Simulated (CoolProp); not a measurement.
A simple Rankine cycle with diethyl ether: condensing at 314.15 K, boiler at 0.59 MPa, turbine inlet 373.7 K, turbine efficiency 0.75, pump efficiency 0.7, no recuperator. Each further row changes one setting.

The numbers come from the reference Helmholtz-energy equation of state, Thol 2014 in CoolProp.

| case | thermal efficiency (%) | net work (kJ/kg) | heat in (kJ/kg) | turbine exit temperature (K) | volume ratio over the turbine |
|---|---|---|---|---|---|
| as stated | 9.2 | 41.0 | 443 | 341.7 | 4.75 |
| turbine inlet 393.7 K | 9.1 | 44.2 | 485 | 362.7 | 4.67 |
| condensing temperature 306.15 K | 10.5 | 48.4 | 462 | 336.8 | 6.23 |
| boiler pressure 0.413 MPa | 7.3 | 32.8 | 451 | 350.4 | 3.24 |
| turbine efficiency 0.65 | 8.0 | 35.4 | 443 | 344.7 | 4.80 |
